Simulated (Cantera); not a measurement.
**Dilute partial oxidation**

An isothermal, constant-pressure homogeneous reactor starts with 0.277 % CH₄, 0.674 % O₂, 99.0 % N₂, equivalence ratio 0.82, at 1275 K and 17.0 bar.

Model: GRI-Mech 3.0 (53 species, 325 reactions), integrated in Cantera. The pressure lies above the range GRI-Mech 3.0 was tuned for (to about 10 atm).

```
t (s)        x CH₄     x O₂     x NO    x H₂O₂      x CO   x CH₂CO
--------  --------  -------  -------  --------  --------  --------
2.00e-5    0.00277  0.00674   <1e-12  3.86e-12    <1e-12    <1e-12
9.71e-5    0.00277  0.00674   <1e-12  2.54e-11    <1e-12    <1e-12
0.000472   0.00277  0.00674   <1e-12  9.35e-11  5.01e-11    <1e-12
0.00229    0.00277  0.00673   <1e-12  1.79e-10   1.33e-8  1.51e-12
0.0111     0.00276  0.00673   <1e-12  5.52e-10   1.21e-6  5.96e-10
0.0540    0.000375  0.00348  1.33e-9   2.96e-7   0.00186   2.23e-5
0.262       <1e-12  0.00119  3.80e-8  1.91e-10   1.08e-6    <1e-12
1.27        <1e-12  0.00119  3.99e-8  3.58e-11   1.82e-9    <1e-12
6.18        <1e-12  0.00119  4.01e-8  3.56e-11   1.80e-9    <1e-12
30.0        <1e-12  0.00119  4.04e-8  3.56e-11   1.80e-9    <1e-12
```
x: mole fraction; the columns are a selection and need not sum to one.

Equilibrium at this temperature and pressure: CH₄ <1e-12, O₂ 0.00117, NO 2.83e-5, H₂O₂ 3.54e-11, CO 1.81e-9, CH₂CO <1e-12 (gas phase only).
